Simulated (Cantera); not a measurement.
A closed system holds: 1 mol SF₆, 0.094 mol H₂O, 0.98 mol N₂, equilibrated at 500 °C and 0.410 bar.

Method: chemical equilibrium by Gibbs-energy minimisation in Cantera with the NASA 1993 tables (ideal gas, pure condensed phases). Candidate condensed phases: H₂O, H₂SO₄, S; 62 gas species. Kinetics and transport are ignored.

Base state: N₂ 0.452, SF₆ 0.440, HF 0.0867, SO₂F₂ 0.0217 (mole fractions); condensed: gas only.

### Question
What changes in the equilibrium state with this change: H₂O from 0.094 to 0.29 mol?

### Answer
| species | before | after |
|---|---|---|
| N₂ | 0.452 | 0.383 |
| SF₆ | 0.440 | 0.334 |
| HF | 0.0867 | 0.227 |
| SO₂F₂ | 0.0217 | 0.0566 |

### Question
What changes in the equilibrium state with this change: H₂O from 0.094 to 3.2 mol?

### Answer
```json
[
 {"species": "HF", "before": "0.0867", "after": "0.723"},
 {"species": "N₂", "before": "0.452", "after": "0.119"},
 {"species": "SO₃", "before": "<1e-9", "after": "0.0948"},
 {"species": "SF₆", "before": "0.440", "after": "<1e-9"},
 {"species": "H₂O", "before": "<1e-9", "after": "0.0250"},
 {"species": "SO₂", "before": "<1e-9", "after": "0.0236"},
 {"species": "O₂", "before": "1.45e-7", "after": "0.0118"},
 {"species": "SO₂F₂", "before": "0.0217", "after": "0.000913"},
 {"species": "HSO₃F", "before": "<1e-9", "after": "0.00173"},
 {"species": "H₂SO₄", "before": "<1e-9", "after": "0.000105"},
 {"species": "H₂F₂", "before": "3.43e-7", "after": "2.39e-5"}
]
```
